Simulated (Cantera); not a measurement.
Standard-state values (1 bar) from the NASA 1993 polynomials, evaluated with Cantera. Values are per mole of reaction as written; species without (g) are pure solids or liquids, kept so even where they would boil at 1 bar.

Question: Between 1225 and 1425 K, where is each reaction favourable under standard conditions?
- 3 MgF₂ + O₃(g) ⇌ 3 MgO + 6 F(g)

Answer: 
- 3 MgF₂ + O₃(g) ⇌ 3 MgO + 6 F(g): ΔG° is 1137 kJ at 1225 K and 1013 kJ at 1425 K; it stays positive (K < 1). ΔH° is 1894 kJ and ΔS° 618 J/K at 1425 K.
